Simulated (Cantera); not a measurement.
# Reactions in the system C-Mg-O

Standard-state values (1 bar) from the NASA 1993 polynomials, evaluated with Cantera. Values are per mole of reaction as written; species without (g) are pure solids or liquids, kept so even where they would boil at 1 bar.

MgCO₃ = O(g) + MgO + CO(g)

```json
[
 {"T (K)": "723", "ΔH° (kJ)": "647.6", "ΔS° (J/K)": "318.4", "ΔG° (kJ)": "417.3", "log10 K": "-30.15"},
 {"T (K)": "773", "ΔH° (kJ)": "646.7", "ΔS° (J/K)": "317.3", "ΔG° (kJ)": "401.4", "log10 K": "-27.13"},
 {"T (K)": "823", "ΔH° (kJ)": "645.7", "ΔS° (J/K)": "316.0", "ΔG° (kJ)": "385.6", "log10 K": "-24.47"},
 {"T (K)": "873", "ΔH° (kJ)": "644.6", "ΔS° (J/K)": "314.8", "ΔG° (kJ)": "369.8", "log10 K": "-22.13"},
 {"T (K)": "923", "ΔH° (kJ)": "643.5", "ΔS° (J/K)": "313.5", "ΔG° (kJ)": "354.1", "log10 K": "-20.04"},
 {"T (K)": "973", "ΔH° (kJ)": "642.2", "ΔS° (J/K)": "312.1", "ΔG° (kJ)": "338.5", "log10 K": "-18.17"}
]
```

MgCO₃ = 3 O(g) + Mg + C

```csv
T (K),ΔH° (kJ),ΔS° (J/K),ΔG° (kJ),log10 K,condensed phases
723,1861.7,462.6,1527.2,-110.34,"MgCO₃(s), Mg(s), C(graphite)"
773,1861.3,462.2,1504.1,-101.64,"MgCO₃(s), Mg(s), C(graphite)"
823,1860.9,461.6,1481.0,-94.00,"MgCO₃(s), Mg(s), C(graphite)"
873,1860.4,461.0,1458.0,-87.23,"MgCO₃(s), Mg(s), C(graphite)"
923,1859.8,460.3,1434.9,-81.20,"MgCO₃(s), Mg(s), C(graphite)"
973,1867.6,468.8,1411.5,-75.77,"MgCO₃(s), Mg(l), C(graphite)"
```

O₃(g) + 3 Mg + 3 CO₂(g) = 3 MgCO₃

```tsv
T (K)	ΔH° (kJ)	ΔS° (J/K)	ΔG° (kJ)	log10 K	condensed phases
723	-2280.7	-751.4	-1737.4	125.52	Mg(s), MgCO₃(s)
773	-2277.5	-747.2	-1700.0	114.87	Mg(s), MgCO₃(s)
823	-2274.2	-743.0	-1662.7	105.53	Mg(s), MgCO₃(s)
873	-2270.7	-738.8	-1625.7	97.27	Mg(s), MgCO₃(s)
923	-2267.0	-734.8	-1588.8	89.91	Mg(s), MgCO₃(s)
973	-2288.7	-758.4	-1550.8	83.25	Mg(l), MgCO₃(s)
```
